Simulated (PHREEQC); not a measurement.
PHREEQC input (ion-association model, phreeqc.dat):

```
SOLUTION_MASTER_SPECIES
  Tma  Tma+  0  Tma  74.145  # tetramethylammonium, taken as a free cation
SOLUTION_SPECIES
  Tma+ = Tma+
    -log_k 0
    -gamma 4.0 0
SOLUTION 1
  temp 25
  units mmol/kgw
  pH 7 charge
  F 1.4
  Tma 0.1
  Si 0.069
  Li 0.33
END
```

Output:

```
Initial solution 1.

-----------------------------Solution composition------------------------------

	Elements           Molality       Moles

	F                 1.400e-03   1.400e-03
	Li                3.300e-04   3.300e-04
	Si                6.900e-05   6.900e-05
	Tma               1.000e-04   1.000e-04

----------------------------Description of solution----------------------------

                                       pH  =   3.375      Charge balance
                                       pe  =   4.000
    Specific Conductance (µS/cm,  25°C)  = 207
                        Density (g/cm³)  =   0.99708
                               Volume (L)  =   1.00297
                        Activity of water  =   1.000
                 Ionic strength (mol/kgw)  =   8.671e-04
                       Mass of water (kg)  =   1.000e+00
                 Total alkalinity (eq/kg)  =  -9.700e-04
                       Temperature (°C)  =  25.00
                  Electrical balance (eq)  =  -8.058e-15
 Percent error, 100*(Cat-|An|)/(Cat+|An|)  =  -0.00
                               Iterations  =   9
                                  Total H  = 1.110137e+02
                                  Total O  = 5.550649e+01

----------------------------Distribution of species----------------------------

                                               Log       Log       Log    mole V
   Species          Molality    Activity  Molality  Activity     Gamma  cm³/mol

   H+              4.358e-04   4.222e-04    -3.361    -3.375    -0.014      0.00
   OH-             2.479e-11   2.397e-11   -10.606   -10.620    -0.015     -4.11
   H2O             5.551e+01   1.000e+00     1.744    -0.000     0.000     18.07
F             1.400e-03
   F-              8.616e-04   8.332e-04    -3.065    -3.079    -0.015     -1.32
   HF              5.275e-04   5.276e-04    -3.278    -3.278     0.000     12.50
   HF2-            1.744e-06   1.687e-06    -5.759    -5.773    -0.014     22.06
   SiF6-2          1.245e-06   1.091e-06    -5.905    -5.962    -0.057     42.56
H(0)          2.523e-18
   H2              1.262e-18   1.262e-18   -17.899   -17.899     0.000     28.61
Li            3.300e-04
   Li+             3.300e-04   3.194e-04    -3.481    -3.496    -0.014     -1.41
O(0)          0.000e+00
   O2              0.000e+00   0.000e+00   -56.582   -56.582     0.000     30.40
Si            6.900e-05
   H4SiO4          6.776e-05   6.777e-05    -4.169    -4.169     0.000     52.08
   SiF6-2          1.245e-06   1.091e-06    -5.905    -5.962    -0.057     42.56
   H3SiO4-         2.447e-11   2.367e-11   -10.611   -10.626    -0.014     27.97
   H2SiO4-2        4.350e-21   3.814e-21   -20.362   -20.419    -0.057     (0)
Tma           1.000e-04
   Tma+            1.000e-04   9.673e-05    -4.000    -4.014    -0.014     (0)

------------------------------Saturation indices-------------------------------

  Phase               SI** log IAP   log K(298 K,   1 atm)

  Chalcedony       -0.62     -4.17   -3.55  SiO2
  H2(g)           -14.80    -17.90   -3.10  H2
  H2O(g)           -1.50     -0.00    1.50  H2O
  O2(g)           -53.69    -56.58   -2.89  O2
  Quartz           -0.19     -4.17   -3.98  SiO2
  SiO2(a)          -1.46     -4.17   -2.71  SiO2

**For a gas, SI = log10(fugacity). Fugacity = pressure * phi / 1 atm.
  For ideal gases, phi = 1.
```

Precipitation was switched off in this run. (CH3)4N+ isn't in the database: it is added as a free cation with an ion size of 4 Å. SiF6-2 is the database's only silicon fluoride. Rows of some solids may be left out of the saturation table. The pe isn't typed and stays at its default of 4, so the indices of metals, sulfur and redox gases mean little. The printed conductance leaves out ions that have no diffusion coefficient in the database.
